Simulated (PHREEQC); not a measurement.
PHREEQC input (ion-association model, wateq4f.dat):

```
SOLUTION 1
  temp 25
  units mol/kgw
  pH 7 charge
  B 0.0916
  F 0.3664
  Cu(2) 0.0028
  S(6) 0.025
  Na 0.05
END
```

Output (species under 1e-08 mol/kgw left out):

```
Initial solution 1.

-----------------------------Solution composition------------------------------

	Elements           Molality       Moles

	B                 9.160e-02   9.160e-02
	Cu(2)             2.800e-03   2.800e-03
	F                 3.664e-01   3.664e-01
	Na                5.000e-02   5.000e-02
	S(6)              2.500e-02   2.500e-02

----------------------------Description of solution----------------------------

                                       pH  =   1.266      Charge balance
                                       pe  =   4.000
                        Activity of water  =   0.996
                 Ionic strength (mol/kgw)  =   1.302e-01
                       Mass of water (kg)  =   1.000e+00
                 Total alkalinity (eq/kg)  =  -3.608e-01
                       Temperature (°C)  =  25.00
                  Electrical balance (eq)  =  -2.376e-10
 Percent error, 100*(Cat-|An|)/(Cat+|An|)  =  -0.00
                               Iterations  =  10
                                  Total H  = 1.111209e+02
                                  Total O  = 5.561743e+01

----------------------------Distribution of species----------------------------

                                               Log       Log       Log    mole V
   Species          Molality    Activity  Molality  Activity     Gamma  cm³/mol

   H+              6.659e-02   5.425e-02    -1.177    -1.266    -0.089      0.00
   H2O             5.551e+01   9.958e-01     1.744    -0.002     0.000     18.07
B             9.160e-02
   BF4-            8.619e-02   6.216e-02    -1.065    -1.207    -0.142     (0)
   H3BO3           2.781e-03   2.865e-03    -2.556    -2.543     0.013     (0)
   BF3OH-          2.384e-03   1.719e-03    -2.623    -2.765    -0.142     (0)
   BF2(OH)2-       2.450e-04   1.767e-04    -3.611    -3.753    -0.142     (0)
   BF(OH)3-        2.577e-07   1.858e-07    -6.589    -6.731    -0.142     (0)
Cu(2)         2.800e-03
   Cu+2            2.373e-03   8.812e-04    -2.625    -3.055    -0.430     (0)
   CuSO4           4.235e-04   4.364e-04    -3.373    -3.360     0.013     (0)
   CuF+            3.407e-06   2.612e-06    -5.468    -5.583    -0.115     (0)
F             3.664e-01
   BF4-            8.619e-02   6.216e-02    -1.065    -1.207    -0.142     (0)
   HF              1.286e-02   1.325e-02    -1.891    -1.878     0.013     (0)
   BF3OH-          2.384e-03   1.719e-03    -2.623    -2.765    -0.142     (0)
   H2F2            4.442e-04   4.577e-04    -3.352    -3.339     0.013     (0)
   BF2(OH)2-       2.450e-04   1.767e-04    -3.611    -3.753    -0.142     (0)
   F-              2.198e-04   1.629e-04    -3.658    -3.788    -0.130     (0)
   HF2-            1.118e-05   8.283e-06    -4.952    -5.082    -0.130     (0)
   NaF             3.448e-06   3.553e-06    -5.462    -5.449     0.013     (0)
   CuF+            3.407e-06   2.612e-06    -5.468    -5.583    -0.115     (0)
   BF(OH)3-        2.577e-07   1.858e-07    -6.589    -6.731    -0.142     (0)
Na            5.000e-02
   Na+             4.940e-02   3.790e-02    -1.306    -1.421    -0.115     (0)
   NaSO4-          5.965e-04   4.607e-04    -3.224    -3.337    -0.112     (0)
   NaF             3.448e-06   3.553e-06    -5.462    -5.449     0.013     (0)
S(6)          2.500e-02
   HSO4-           1.686e-02   1.279e-02    -1.773    -1.893    -0.120     (0)
   SO4-2           7.116e-03   2.425e-03    -2.148    -2.615    -0.467     (0)
   NaSO4-          5.965e-04   4.607e-04    -3.224    -3.337    -0.112     (0)
   CuSO4           4.235e-04   4.364e-04    -3.373    -3.360     0.013     (0)

------------------------------Saturation indices-------------------------------

  Phase               SI** log IAP   log K(298 K,   1 atm)

  Antlerite       -15.01     -6.72    8.29  Cu3(OH)4SO4
  Brochantite     -22.59     -7.25   15.34  Cu4(OH)6SO4
  Chalcanthite     -3.04     -5.68   -2.64  CuSO4:5H2O
  Cu(OH)2          -9.17     -0.53    8.64  Cu(OH)2
  CuF2            -10.01    -10.63   -0.62  CuF2
  CuF2:2H2O        -6.08    -10.63   -4.55  CuF2:2H2O
  CuOCuSO4        -17.73     -6.20   11.53  CuO:CuSO4
  CuSO4            -8.68     -5.67    3.01  CuSO4
  H2(g)           -10.53    -13.68   -3.15  H2
  H2O(g)           -1.51     -0.00    1.51  H2O
  Langite         -24.04     -7.25   16.79  Cu4(OH)6SO4:H2O
  Mirabilite       -4.36     -5.48   -1.11  Na2SO4:10H2O
  O2(g)           -62.13    -65.02   -2.89  O2
  Tenorite         -8.15     -0.53    7.62  CuO
  Thenardite       -5.28     -5.46   -0.18  Na2SO4

**For a gas, SI = log10(fugacity). Fugacity = pressure * phi / 1 atm.
  For ideal gases, phi = 1.
```

Precipitation was switched off in this run. Real BF4- forms and hydrolyses slowly; the run takes it at equilibrium. Rows of some solids may be left out of the saturation table. The pe isn't typed and stays at its default of 4, so the indices of metals, sulfur and redox gases mean little.
